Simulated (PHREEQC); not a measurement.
0.036 mol of Quartz (SiO2) reacts with 1 kg of water at 80 °C by the database's rate law, with 48 m² per mol, salt factor 1. O2 is buffered at 0.21 atm. No CO2 enters from the air. Precipitation was switched off in this run.

Base run: PHREEQC, ion-association model, phreeqc.dat. Each further column changes one thing. The table gives dissolved Si (mol/kgw).

```json
[
 {"time (s)": "62500", "base": "6.26e-7", "surface area ten times larger": "6.22e-6", "temperature from 80 to 95 °C": "2.18e-6"},
 {"time (s)": "187500", "base": "1.87e-6", "surface area ten times larger": "1.84e-5", "temperature from 80 to 95 °C": "6.52e-6"},
 {"time (s)": "250000", "base": "2.50e-6", "surface area ten times larger": "2.44e-5", "temperature from 80 to 95 °C": "8.67e-6"},
 {"time (s)": "375000", "base": "3.74e-6", "surface area ten times larger": "3.62e-5", "temperature from 80 to 95 °C": "1.30e-5"},
 {"time (s)": "500000", "base": "4.98e-6", "surface area ten times larger": "4.77e-5", "temperature from 80 to 95 °C": "1.72e-5"},
 {"time (s)": "562500", "base": "5.60e-6", "surface area ten times larger": "5.33e-5", "temperature from 80 to 95 °C": "1.94e-5"},
 {"time (s)": "687500", "base": "6.84e-6", "surface area ten times larger": "6.43e-5", "temperature from 80 to 95 °C": "2.36e-5"},
 {"time (s)": "812500", "base": "8.07e-6", "surface area ten times larger": "7.51e-5", "temperature from 80 to 95 °C": "2.78e-5"},
 {"time (s)": "875000", "base": "8.69e-6", "surface area ten times larger": "8.04e-5", "temperature from 80 to 95 °C": "2.99e-5"},
 {"time (s)": "1000000", "base": "9.92e-6", "surface area ten times larger": "9.08e-5", "temperature from 80 to 95 °C": "3.41e-5"}
]
```

Away from 25 °C the constants follow the database's enthalpies or fits; those with neither stay at their 25 °C values.
